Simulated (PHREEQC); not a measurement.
Part of a PHREEQC output (ion-association model, phreeqc.dat) (species under 1e-09 mol/kgw left out):

```
Initial solution 1.

-----------------------------Solution composition------------------------------

	Elements           Molality       Moles

	B                 2.500e-01   2.500e-01
	Cu(2)             2.900e-03   2.900e-03
	N(5)              5.800e-03   5.800e-03

----------------------------Description of solution----------------------------

                                       pH  =   4.368      Charge balance
                                       pe  =   4.000
    Specific Conductance (µS/cm,  85°C)  = 1791
                        Density (g/cm³)  =   0.97413
                               Volume (L)  =   1.04299
                        Activity of water  =   0.996
                 Ionic strength (mol/kgw)  =   8.690e-03
                       Mass of water (kg)  =   1.000e+00
                 Total alkalinity (eq/kg)  =   4.057e-14
                       Temperature (°C)  =  85.00
                  Electrical balance (eq)  =   8.033e-14
 Percent error, 100*(Cat-|An|)/(Cat+|An|)  =   0.00
                               Iterations  =  10
                                  Total H  = 1.117625e+02
                                  Total O  = 5.627365e+01

----------------------------Distribution of species----------------------------

                                               Log       Log       Log    mole V
   Species          Molality    Activity  Molality  Activity     Gamma  cm³/mol

   H+              4.715e-05   4.281e-05    -4.327    -4.368    -0.042      0.00
   OH-             8.329e-09   7.448e-09    -8.079    -8.128    -0.049     -4.80
   H2O             5.551e+01   9.956e-01     1.744    -0.002     0.000     18.60
B             2.500e-01
   H3BO3           2.500e-01   2.505e-01    -0.602    -0.601     0.001     41.89
   H2BO3-          9.353e-06   8.379e-06    -5.029    -5.077    -0.048     (0)
Cu(2)         2.900e-03
   Cu+2            2.862e-03   1.886e-03    -2.543    -2.724    -0.181    -28.30
   Cu2(OH)2+2      1.863e-05   1.199e-05    -4.730    -4.921    -0.191     (0)
   CuOH+           4.897e-07   4.386e-07    -6.310    -6.358    -0.048     (0)
   Cu(OH)2         2.127e-08   2.132e-08    -7.672    -7.671     0.001     (0)
N(5)          5.800e-03
   NO3-            5.800e-03   5.179e-03    -2.237    -2.286    -0.049     32.29

------------------------------Saturation indices-------------------------------

  Phase               SI** log IAP   log K(358 K,   1 atm)

  H2(g)           -16.98    -20.10   -3.12  H2
  H2O(g)           -0.25     -0.00    0.25  H2O
  O2(g)           -32.95    -36.06   -3.11  O2

**For a gas, SI = log10(fugacity). Fugacity = pressure * phi / 1 atm.
  For ideal gases, phi = 1.
```

### Question
What share of the Cu does its main species hold, and what mean charge does dissolved Cu carry?

### Answer
Cu+2 holds 99 % of the Cu; over all its species the charge per Cu is 1.99.

Precipitation was switched off in this run. Constants without temperature data keep their 25 °C values here. Rows of some solids may be left out of the saturation table. The pe isn't typed and stays at its default of 4, so the indices of metals, sulfur and redox gases mean little. Solids whose constants lack an enthalpy keep their 25 °C log K in the table.
